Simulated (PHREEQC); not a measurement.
Make-up at 20 °C: 66 mmol/kgw NH4Cl and 9.4 mmol/kgw Na2SO4. Closed to the air; pH follows from the charge balance.

All values are PHREEQC results (ion-association model, wateq4f.dat), not measurements.

Task: Give the saturation index SI = log(IAP/K) of Mirabilite (Na2SO4:10H2O), Halite (NaCl), before anything precipitates. Which could form?

Result: Mirabilite -4.89; Halite -4.70. All of them are undersaturated. (pH 5.44.)
